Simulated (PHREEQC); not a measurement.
Predominance of Ca at 40 °C: total Ca 7e-06 mol/kgw, in an inert sodium salt; pH is set by adding NaOH or an inert acid, and the ionic strength runs from 0.010 to 0.95 mol/kgw over the map. No CO2 enters from the air. The second axis is log10 of total P in mol/kgw; Ca is present as Ca, under 0.21 atm of O2. Only these solids could form: Portlandite, Hydroxyapatite.  Each point names the form that holds most of the Ca.

All values are PHREEQC results (ion-association model, wateq4f.dat), not measurements.

```
log total P | pH from 1 to 13 in steps of 0.75
  -1.2 | 1 1 1 1 1 1 1 1 4 4 3 3 3 3 3 3 3
 -1.62 | 1 1 1 1 1 1 1 1 4 4 3 3 3 3 3 3 3
 -2.03 | 1 1 1 1 1 1 1 1 1 4 2 2 2 3 3 3 2
 -2.45 | 1 1 1 1 1 1 1 1 1 1 2 2 2 2 3 2 2
 -2.87 | 1 1 1 1 1 1 1 1 1 1 2 2 2 2 2 2 2
 -3.28 | 1 1 1 1 1 1 1 1 1 1 1 2 2 2 2 2 2
  -3.7 | 1 1 1 1 1 1 1 1 1 1 1 2 2 2 2 2 2
 -4.12 | 1 1 1 1 1 1 1 1 1 1 1 2 2 2 2 2 2
 -4.53 | 1 1 1 1 1 1 1 1 1 1 1 1 2 2 2 2 2
 -4.95 | 1 1 1 1 1 1 1 1 1 1 1 1 2 2 2 2 2
 -5.37 | 1 1 1 1 1 1 1 1 1 1 1 1 1 2 2 2 2
 -5.78 | 1 1 1 1 1 1 1 1 1 1 1 1 1 1 1 1 1
  -6.2 | 1 1 1 1 1 1 1 1 1 1 1 1 1 1 1 1 1
```

Key: 1 = Ca+2, 2 = Hydroxyapatite (solid), 3 = CaPO4-, 4 = CaHPO4 (aq).

Phases and species missing from the database can't appear, and slow reactions may keep a real system off this map. H3PO4, which wateq4f.dat lacks, is added to it with the constant of phreeqc.dat. Constants without temperature data keep their 25 °C values here.
